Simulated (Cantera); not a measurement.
Charge: 1 mol CHF₃, 0.68 mol HCl, 2.8 mol H₂, held at 0.133 bar.

Method: chemical equilibrium by Gibbs-energy minimisation in Cantera with the NASA 1993 tables (ideal gas, pure condensed phases). Candidate condensed phases: C, C₆H₆, C₇H₈, C₈H₁₈; 118 gas species. Equilibrium is a limit: real reactors are often held back by kinetics, nucleation or transport. All values below are at 2573 K.

Base state: HF 0.530, H₂ 0.295, HCl 0.107, H 0.0511, Cl 0.0130, C₂H₂ (acetylene) 0.00430, F 0.000231, C₂H 6.21e-5 (mole fractions); condensed: C(graphite).

Question: What changes in the equilibrium state with this change: HCl from 0.68 to 2.2 mol?

Answer: 
| species | before | after |
|---|---|---|
| HF | 0.530 | 0.411 |
| HCl | 0.107 | 0.265 |
| H₂ | 0.295 | 0.238 |
| Cl | 0.0130 | 0.0359 |
| H | 0.0511 | 0.0459 |
| Cl₂ | 1.36e-6 | 1.04e-5 |
| C₂HCl | 2.01e-5 | 4.98e-5 |
| C(graphite), mol | 0.949 | 0.947 |
